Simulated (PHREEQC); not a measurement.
Make-up at 35 °C: 1.8 mol KCl, 0.034 mol SrCl2, 0.055 mol KBr and 1.8 mol Na2SO4 per kg of water. Closed to the air; pH follows from the charge balance.

Equilibrium calculation in PHREEQC: Pitzer model, pitzer.dat.

No solid was allowed to form.

Question: Predict the activity of water, density, osmotic coefficient.

Answer: activity of water 0.869; density 1.246 g/cm³; osmotic coefficient 0.846.

Saturation is exceeded, for instance for Celestite, Glaserite; the values hold only as long as no solid forms.
